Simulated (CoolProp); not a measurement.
The fluid at 457.61 K and 3.68 MPa is throttled through a valve to 1.96 MPa with no heat exchange. The same conditions are run with several fluids, on thermodynamics alone (safety and materials aside).

Values from CoolProp's reference Helmholtz-energy equation of state of each fluid (tetradecamethylhexasiloxane (MD4M): Thol 2019; o-xylene: Zhou 2012; m-xylene: Zhou 2012; acetone: Lemmon 2006; toluene: Lemmon 2006).

| fluid | temperature change (K) | final phase | final density (kg/m³) |
|---|---|---|---|
| tetradecamethylhexasiloxane (MD4M) | +0.4 | liquid | 734 |
| o-xylene | +0.4 | liquid | 732 |
| m-xylene | +0.3 | liquid | 711 |
| acetone | -5.1 | two-phase, vapour fraction 0.039 | 388 |
| toluene | +0.2 | liquid | 700 |
